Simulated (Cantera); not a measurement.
Charge: 1 mol Si, 0.15 mol CO₂, 2.1 mol N₂, at 1427 °C and 0.00975 Torr.

Cantera equilibrium calculation (NASA polynomials, part measured and part estimated; ideal gas, pure solids and liquids). Candidate condensed phases: C, Si, SiC, SiO₂, Si₂N₂O, Si₃N₄; 34 gas species. Mutual solubility and eutectic melting of coexisting phases are not modelled. The tables' values for SiN are old estimates; treat these amounts as uncertain. The numbers say what is thermodynamically allowed, not how fast it happens.

Base state: N₂ 0.829, SiO 0.112, Si 0.0522, CO 0.00604, Si₂C 0.000315, Si₂ 0.000229, Si₂N 0.000187, SiN 0.000104 (mole fractions); condensed: Si(l) + SiC(s).

Q: What changes in the equilibrium state with this change: 0.34 mol CH₄ added?

A: 
```csv
species,before,after
N₂,0.829,0.639
H₂,0,0.198
SiO,0.112,0.0867
H,0,0.0182
Si,0.0522,0.0522
SiH,0,0.000130
HCN,0,1.93e-5
CO,0.00604,0.00466
SiN,0.000104,9.11e-5
"Si(l), mol",0.445,0.0643
"SiC(s), mol",0.134,0.474
```
Further candidate phases: C₆H₆, C₇H₈, C₈H₁₈, H₂O.

Q: What changes in the equilibrium state with this change: Si replaced by Si₃N₄?

A: 
```
species        before     after
-----------  --------  --------
N₂              0.829     0.882
SiO             0.112    0.0613
Si             0.0522    0.0522
CO            0.00604   0.00329
Si₂N         0.000187  0.000193
SiN          0.000104  0.000107
Si(l), mol      0.445      2.33
SiC(s), mol     0.134     0.133
```
